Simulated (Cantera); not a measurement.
Predominance diagram of Fe at 1775 K against the partial pressures of O2 and S2 (log10, bar). Cantera with NASA thermochemical tables; ideal gases at 1 bar, condensed phases pure. Candidates: Fe(δ), FeO(l), FeS(l), Fe2O3(s), Fe3O4(s). Only these pure phases compete in this equilibrium. FeO, FeS: taken at fixed stoichiometry.

Question: Which phase is stable at these pairs, and which metal-bearing vapour leads over it? (-9, -2.8); (-12, -5.5); (-15, -4.6); (-2, -9.2); (-9, -0.9); (-4, -4.6); (-2, -11.1)

Answer: 
```json
[
 {"log p(O2)": "-9", "log p(S2)": "-2.8", "phase": "FeS(l)", "chief vapour": "Fe", "log p (bar)": "-5.0"},
 {"log p(O2)": "-12", "log p(S2)": "-5.5", "phase": "Fe(δ)", "chief vapour": "Fe", "log p (bar)": "-4.7"},
 {"log p(O2)": "-15", "log p(S2)": "-4.6", "phase": "Fe(δ)", "chief vapour": "Fe", "log p (bar)": "-4.7"},
 {"log p(O2)": "-2", "log p(S2)": "-9.2", "phase": "Fe3O4(s)", "chief vapour": "FeO", "log p (bar)": "-7.4"},
 {"log p(O2)": "-9", "log p(S2)": "-0.9", "phase": "FeS(l)", "chief vapour": "Fe", "log p (bar)": "-6.0"},
 {"log p(O2)": "-4", "log p(S2)": "-4.6", "phase": "Fe3O4(s)", "chief vapour": "FeO", "log p (bar)": "-7.1"},
 {"log p(O2)": "-2", "log p(S2)": "-11.1", "phase": "Fe3O4(s)", "chief vapour": "FeO", "log p (bar)": "-7.4"}
]
```
